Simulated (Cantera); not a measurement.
Input (Python, Cantera) and output of one run.

```python
import numpy as np
import cantera as ct

gas_names = """
    O2 SO2
""".split()
cond_names = """
    Fe(a) FeO(s) FeS(c) FeSO4(s) FeS2(s) Fe2O3(s) Fe2S3O12(s) Fe3O4(s)
""".split()


# ... load() reads the species with a 1 bar reference pressure and builds the phases ...
species = {s.name: s for s in load("nasa_gas.yaml", gas_names) + load("nasa_condensed.yaml", cond_names)}
T = 675
g = {n: (s.thermo.h(T) - T * s.thermo.s(T)) / (ct.gas_constant * T * np.log(10)) for n, s in species.items()}
valid = cond_names  # the entries whose range holds T


def stable(la, lb):
    # potentials (over RT ln 10) of the two non-metals from log10 p(O2) and log10 p(SO2) in bar
    mu = {}
    mu["O"] = (g["O2"] + la) / 2
    mu["S"] = (g["SO2"] + lb - 2 * mu["O"]) / 1
    cost = {}
    for n in valid:
        c = species[n].composition
        cost[n] = (g[n] - sum(c.get(e, 0) * m for e, m in mu.items())) / c["Fe"]
    return min(cost, key=cost.get)


results = []
for lb in [1, -1.2, -3.4, -5.6, -7.9, -10.1, -12.3, -14.5, -16.7, -18.9, -21.1, -23.4, -25.6, -27.8, -30]:
    row = [stable(la, lb) for la in [-31, -29.7, -28.3, -27, -25.6, -24.3, -22.9, -21.6, -20.2, -18.9, -17.5, -16.2, -14.8, -13.5, -12.1, -10.8, -9.4, -8.1, -6.7, -5.4, -4, -2.7, -1.3, 0]]
    results.append(row)
    print(f"{lb:6.1f}  " + " ".join(f"{valid.index(n):x}" for n in row))
print("key: " + ", ".join(f"{i:x} {n}" for i, n in enumerate(valid)))
```

It prints:

```
   1.0  4 4 4 4 4 4 4 3 3 3 3 3 3 6 6 6 6 6 6 6 6 6 6 6
  -1.2  4 4 4 4 4 4 4 5 5 5 5 3 3 3 3 6 6 6 6 6 6 6 6 6
  -3.4  4 4 4 4 4 7 7 5 5 5 5 5 5 5 5 5 5 6 6 6 6 6 6 6
  -5.6  4 4 4 4 7 7 7 5 5 5 5 5 5 5 5 5 5 5 5 5 6 6 6 6
  -7.9  4 4 2 7 7 7 7 5 5 5 5 5 5 5 5 5 5 5 5 5 5 5 5 6
 -10.1  4 2 7 7 7 7 7 5 5 5 5 5 5 5 5 5 5 5 5 5 5 5 5 5
 -12.3  2 7 7 7 7 7 7 5 5 5 5 5 5 5 5 5 5 5 5 5 5 5 5 5
 -14.5  7 7 7 7 7 7 7 5 5 5 5 5 5 5 5 5 5 5 5 5 5 5 5 5
 -16.7  7 7 7 7 7 7 7 5 5 5 5 5 5 5 5 5 5 5 5 5 5 5 5 5
 -18.9  7 7 7 7 7 7 7 5 5 5 5 5 5 5 5 5 5 5 5 5 5 5 5 5
 -21.1  7 7 7 7 7 7 7 5 5 5 5 5 5 5 5 5 5 5 5 5 5 5 5 5
 -23.4  7 7 7 7 7 7 7 5 5 5 5 5 5 5 5 5 5 5 5 5 5 5 5 5
 -25.6  7 7 7 7 7 7 7 5 5 5 5 5 5 5 5 5 5 5 5 5 5 5 5 5
 -27.8  7 7 7 7 7 7 7 5 5 5 5 5 5 5 5 5 5 5 5 5 5 5 5 5
 -30.0  7 7 7 7 7 7 7 5 5 5 5 5 5 5 5 5 5 5 5 5 5 5 5 5
key: 0 Fe(a), 1 FeO(s), 2 FeS(c), 3 FeSO4(s), 4 FeS2(s), 5 Fe2O3(s), 6 Fe2S3O12(s), 7 Fe3O4(s)
```

Standard-state values (1 bar) from the NASA 1993 polynomials, evaluated with Cantera. FeO, FeS: taken at fixed stoichiometry. Part of the grid cannot be reached: there another gas would pass 10 bar, or a non-metal would condense.
